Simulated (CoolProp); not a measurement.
A single-stage vapour-compression cycle with the fluid: evaporating at 325.15 K (dew point), condensing at 366.15 K (bubble point), superheat 5 K, subcooling 2 K, compressor efficiency 0.8, no pressure losses. The same conditions are run with several fluids, on thermodynamics alone (safety and materials aside).

Computed with CoolProp (reference Helmholtz-energy equation of state of each fluid (water: Wagner 2002; chlorine: Thol 2021; diethyl ether: Thol 2014; toluene: Lemmon 2006; carbonyl sulfide: Lemmon 2006; propyne: Polt 1992)). The equations of Platzer and Polt are older, rougher fits.

Question: Rank water, chlorine, diethyl ether, toluene, carbonyl sulfide, propyne by cooling COP, highest first.

Answer: toluene (5.71), water (5.37), diethyl ether (5.24), chlorine (5.04), propyne (4.89), carbonyl sulfide (4.17)

| fluid | pressure ratio | discharge temperature (K) | refrigerating effect (kJ/kg) | volumetric capacity (kJ/m³) |
|---|---|---|---|---|
| water | 5.76 | 545.0 | 2220 | 200 |
| chlorine | 2.27 | 416.9 | 185 | 8560 |
| diethyl ether | 3.06 | 366.1 | 253 | 1330 |
| toluene | 4.47 | 374.9 | 331 | 150 |
| carbonyl sulfide | 2.17 | 400.6 | 147 | 10000 |
| propyne | 2.45 | 386.1 | 316 | 6610 |

The compression ends wet for: diethyl ether.
